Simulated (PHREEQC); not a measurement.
## Metal-bearing waste water: an equilibrium model

Solution (25 °C): 0.14 mol/kgw CdCl2 and 0.00069 mol/kgw CuCl2. It is in equilibrium with CO2 at log p = -3.5 (atm). Otherwise closed; pH follows from the charge balance.

All values are PHREEQC results (ion-association model, phreeqc.dat), not measurements.

Task: Give the saturation index SI = log(IAP/K) of Otavite (CdCO3), Cd(OH)2 (Cd(OH)2), before anything precipitates. Which could form?

Result: Otavite -1.23; Cd(OH)2 -5.33. All of them are undersaturated. (pH 5.23.)
